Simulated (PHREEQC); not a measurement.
A solution holds 0.0014 mol NiSO4, 6e-05 mol NaH2PO4 and 0.0015 mol NaCl per kg of water, at 25 °C. Closed to the air; pH follows from the charge balance.

Computed with PHREEQC (ion-association model, wateq4f.dat).

### Question
Give the saturation index SI = log(IAP/K) of Morenosite (NiSO4:7H2O), Ni(OH)2 (Ni(OH)2), before anything precipitates. Which could form?

### Answer
Morenosite -3.75; Ni(OH)2 -2.46. All of them are undersaturated. (pH 5.70.)

H3PO4, which wateq4f.dat lacks, is added to it with the constant of phreeqc.dat. The database has no phosphate complexes of Ni.
